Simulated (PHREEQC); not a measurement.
Synthetic water in mg/L, 90 °C, pH 6.55, pe 8:

| constituent | mg/L |
|---|---|
| Na | 347 |
| K | 53.4 |
| Ca | 29.8 |
| Mg | 15.8 |
| Cl | 186 |
| S(6) as SO4 | 606 |
| Alkalinity as HCO3 | 117 |
| O(0) (dissolved oxygen) | 8.32 |
| Ba | 1.25 |
| Cd | 2.83 |
| N(5) as NO3 | 0.169 |
| Li | 0.0143 |

Valence states are taken as typed.

Model: ion-association model, phreeqc.dat, run in PHREEQC.

**Question.** The ionic strength comes out as 0.0242 mol/kgw. What activity coefficients do HCO3-, Cd+2, CdCl+, K+, KSO4- get?

**Answer.** HCO3- 0.85, Cd+2 0.50, CdCl+ 0.84, K+ 0.84, KSO4- 0.85.

Precipitation was switched off in this run. The solution is supersaturated, for example in Barite, Otavite, so a real one may precipitate; this is no full list. Complexes and solids missing from the database can't appear. At this temperature some constants are extrapolated from 25 °C, and those without enthalpy data are left unchanged.
